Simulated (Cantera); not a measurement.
## Ignition delay

Mixture: C2H4 : O2 : N2 = 1 : 2.14 : 8.06 (molar parts), at 263 Torr, adiabatic and at constant pressure. Ignition delay is the time to a rise of 400 K.

Model: GRI-Mech 3.0 (53 species, 325 reactions), integrated in Cantera. GRI-Mech 3.0 was tuned for natural gas; its chemistry of ethylene as a main component is partial and can be far from experiment. Where the delays flatten at high temperature, the 400 K rule measures the pace of heat release, not the induction time.

```
T0 (K)  delay (ms)
------  ----------
1200         0.571
1250         0.329
1300         0.220
1350         0.160
1400         0.122
1450        0.0965
1500        0.0783
1550        0.0649
1600        0.0547
1650        0.0468
```

* **apparent activation energy between 1550 and 1650 K**: 70 kJ/mol
